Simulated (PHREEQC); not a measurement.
Part of a PHREEQC output (ion-association model, wateq4f.dat) (species under 1e-09 mol/kgw left out):

```
Initial solution 1.

-----------------------------Solution composition------------------------------

	Elements           Molality       Moles

	Ba                2.000e-05   2.000e-05
	Ca                3.010e-03   3.010e-03
	Cl                6.220e-03   6.220e-03
	K                 2.080e-03   2.080e-03
	Mg                4.010e-03   4.010e-03
	Na                2.430e-03   2.430e-03
	S(6)              6.690e-03   6.690e-03

----------------------------Description of solution----------------------------

                                       pH  =   3.980
                                       pe  =  10.400
                        Activity of water  =   1.000
                 Ionic strength (mol/kgw)  =   2.576e-02
                       Mass of water (kg)  =   1.000e+00
                 Total alkalinity (eq/kg)  =  -1.511e-04
                       Temperature (°C)  =  25.00
                  Electrical balance (eq)  =  -8.589e-04
 Percent error, 100*(Cat-|An|)/(Cat+|An|)  =  -2.75
                               Iterations  =   4
                                  Total H  = 1.110126e+02
                                  Total O  = 5.553298e+01

----------------------------Distribution of species----------------------------

                                               Log       Log       Log    mole V
   Species          Molality    Activity  Molality  Activity     Gamma  cm³/mol

   H+              1.190e-04   1.047e-04    -3.924    -3.980    -0.056      0.00
   H2O             5.551e+01   9.996e-01     1.744    -0.000     0.000     18.07
Ba            2.000e-05
   Ba+2            1.155e-05   6.360e-06    -4.937    -5.197    -0.259     (0)
   BaSO4           8.450e-06   8.501e-06    -5.073    -5.071     0.003     (0)
Ca            3.010e-03
   Ca+2            2.325e-03   1.293e-03    -2.633    -2.888    -0.255     (0)
   CaSO4           6.840e-04   6.881e-04    -3.165    -3.162     0.003     (0)
   CaHSO4+         4.921e-07   4.221e-07    -6.308    -6.375    -0.067     (0)
Cl            6.220e-03
   Cl-             6.220e-03   5.310e-03    -2.206    -2.275    -0.069     (0)
K             2.080e-03
   K+              2.042e-03   1.743e-03    -2.690    -2.759    -0.069     (0)
   KSO4-           3.783e-05   3.267e-05    -4.422    -4.486    -0.064     (0)
Mg            4.010e-03
   Mg+2            2.969e-03   1.675e-03    -2.527    -2.776    -0.249     (0)
   MgSO4           1.041e-03   1.047e-03    -2.983    -2.980     0.003     (0)
Na            2.430e-03
   Na+             2.398e-03   2.062e-03    -2.620    -2.686    -0.066     (0)
   NaSO4-          3.191e-05   2.756e-05    -4.496    -4.560    -0.064     (0)
S(6)          6.690e-03
   SO4-2           4.855e-03   2.667e-03    -2.314    -2.574    -0.260     (0)
   MgSO4           1.041e-03   1.047e-03    -2.983    -2.980     0.003     (0)
   CaSO4           6.840e-04   6.881e-04    -3.165    -3.162     0.003     (0)
   KSO4-           3.783e-05   3.267e-05    -4.422    -4.486    -0.064     (0)
   NaSO4-          3.191e-05   2.756e-05    -4.496    -4.560    -0.064     (0)
   HSO4-           3.162e-05   2.715e-05    -4.500    -4.566    -0.066     (0)
   BaSO4           8.450e-06   8.501e-06    -5.073    -5.071     0.003     (0)
   CaHSO4+         4.921e-07   4.221e-07    -6.308    -6.375    -0.067     (0)

------------------------------Saturation indices-------------------------------

  Phase               SI** log IAP   log K(298 K,   1 atm)

  Barite            2.20     -7.77   -9.97  BaSO4
  Brucite         -11.66      5.18   16.84  Mg(OH)2
  Epsomite         -3.21     -5.35   -2.14  MgSO4:7H2O
  Gypsum           -0.88     -5.46   -4.58  CaSO4:2H2O
  H2(g)           -28.76    -31.91   -3.15  H2
  H2O(g)           -1.51     -0.00    1.51  H2O
  Halite           -6.54     -4.96    1.58  NaCl
  Mirabilite       -6.83     -7.95   -1.11  Na2SO4:10H2O
  O2(g)           -25.67    -28.56   -2.89  O2
  Portlandite     -17.73      5.07   22.80  Ca(OH)2
  Thenardite       -7.77     -7.95   -0.18  Na2SO4

**For a gas, SI = log10(fugacity). Fugacity = pressure * phi / 1 atm.
  For ideal gases, phi = 1.
```

**Question.** What share of the Mg does its main species hold, and what mean charge does dissolved Mg carry?

**Answer.** Mg+2 holds 74 % of the Mg; over all its species the charge per Mg is 1.48.

Precipitation was switched off in this run. The solution is supersaturated, for example in Barite, so a real one may precipitate; this is no full list. Rows of some solids may be left out of the saturation table.
